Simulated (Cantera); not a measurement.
An isothermal, constant-pressure homogeneous reactor starts with 56.7 % CH₄, 30.0 % CO₂, 8.50 % H₂, 4.82 % N₂, at 1625 K and 3.26 atm.

Computed with Cantera and GRI-Mech 3.0 (53 species, 325 reactions). GRI-Mech 3.0 stops at C3 and has no aromatics, soot or wall deposition, so with more carbon than oxygen in the feed, carbon stays in small species such as C2H2 where larger ones or solid carbon would form.

x: mole fraction; the columns are a selection and need not sum to one.

```
t (s)      x CH₄     x CO₂    x H₂      x OH   x HO₂      x H    x C₂H₄
--------  ------  --------  ------  --------  ------  -------  --------
0.000200   0.562     0.300  0.0873   1.89e-8  <1e-12      [?]  0.000591
0.000511   0.553     0.298  0.0928   2.54e-8  <1e-12      [?]   0.00279
0.00130    0.529     0.293   0.111   3.44e-8  <1e-12      [?]   0.00831
0.00333    0.474     0.277   0.154   5.32e-8  <1e-12      [?]    0.0123
0.00850    0.376     0.241   0.228   9.63e-8  <1e-12      [?]    0.0108
0.0217     0.249     0.173   0.300   1.92e-7  <1e-12      [?]    0.0111
0.0554     0.133    0.0788   0.336   3.52e-7  <1e-12      [?]    0.0131
0.141     0.0776    0.0301   0.363   4.18e-7  <1e-12  2.33e-5    0.0141
0.361     0.0721    0.0231   0.397   3.24e-7  <1e-12  2.48e-5    0.0131
0.922     0.0710    0.0159   0.439   1.98e-7  <1e-12  2.59e-5    0.0110
2.35      0.0674   0.00794   0.481   9.09e-8  <1e-12  2.71e-5   0.00860
6.01      0.0630   0.00229   0.511   2.50e-8  <1e-12  2.79e-5   0.00681
15.3      0.0609  0.000183   0.522   1.96e-9  <1e-12  2.83e-5   0.00614
39.2      0.0607   2.37e-6   0.523  2.55e-11  <1e-12  2.83e-5   0.00608
100       0.0607   1.98e-6   0.523  2.13e-11  <1e-12  2.83e-5   0.00608
```

Problem. What belongs in the gaps?

Solution. 
- 0.000200, x H: 3.96e-6
- 0.000511, x H: 5.11e-6
- 0.00130, x H: 6.31e-6
- 0.00333, x H: 8.31e-6
- 0.00850, x H: 1.16e-5
- 0.0217, x H: 1.56e-5
- 0.0554, x H: 1.96e-5
